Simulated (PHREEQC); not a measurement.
# Geothermal or formation water: an equilibrium model

A made-up water analysis in mg/kgw, 85 °C, pH 6.68: Na 1750; K 354; Ca 98.1; Mg 144; Cl 2590; S(6) as SO4 1360; Alkalinity as HCO3 3.51; Sr 241.

Valence states are taken as typed.

The numbers come from PHREEQC with the Pitzer model, pitzer.dat.

Each row changes one thing in this solution. Precipitation was switched off in this run.

| case | ionic strength (mol/kgw) | HCO3- (mol/kgw) | MgOH+ (mol/kgw) | HSO4- (mol/kgw) | CO3-2 (mol/kgw) | MgCO3 (mol/kgw) | SI of Gypsum (CaSO4:2H2O) | SI of Celestite (SrSO4) |
|---|---|---|---|---|---|---|---|---|
| as made | 0.130 | 5.48e-5 | 1.10e-6 | 5.25e-7 | 5.75e-8 | 4.55e-8 | -0.92 | +1.35 |
| Mg from 144 to 432 mg/kgw | 0.153 | 5.23e-5 | 3.27e-6 | 4.44e-7 | 6.11e-8 | 1.22e-7 | -1.00 | +1.26 |
| Sr from 241 to 723 mg/kgw | 0.141 | 5.47e-5 | 1.10e-6 | 4.86e-7 | 5.98e-8 | 4.40e-8 | -0.97 | +1.78 |
| temperature from 85 to 70 °C at the same typed pH | 0.130 | 5.64e-5 | 4.50e-7 | 3.41e-7 | 5.81e-8 | 4.05e-8 | -0.96 | +1.29 |

Some of these states are supersaturated (in Celestite, for instance). Constants without temperature data keep their 25 °C values here.
